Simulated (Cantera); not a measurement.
A closed system holds: 1 mol C2H6, 0.58 mol O2, 0.34 mol N2, held at 1350 °C and 1900000 Pa.

These are equilibrium values from Cantera (NASA tables, ideal gas, pure condensed phases), not measurements of a reactor. Equilibrium is a limit: real reactors are often held back by kinetics, nucleation or transport.

```tsv
species	before	after
H2	0.650	0.868
N2	0.0763	0.103
CH4	0.0119	0.0212
CO	0.259	0.00660
CO2	0.000310	2.02e-7
H2O	0.00242	8.25e-5
NH3	0.000121	0.000217
C2H4	2.55e-5	4.56e-5
HCN	0.000525	0.000704
HNC	1.28e-5	1.72e-5
C(graphite), mol	0.796	1.91
```
Gas species are given as mole fractions.

Problem. What was changed between the two runs?
(A) O2 from 0.58 to 0.011 mol
(B) pressure from 1900000 Pa to 100000 Pa
(C) pressure from 1900000 Pa to 60.0 Pa
(D) temperature from 1350 °C to 2002 °C

Solution. A, O2 from 0.58 to 0.011 mol
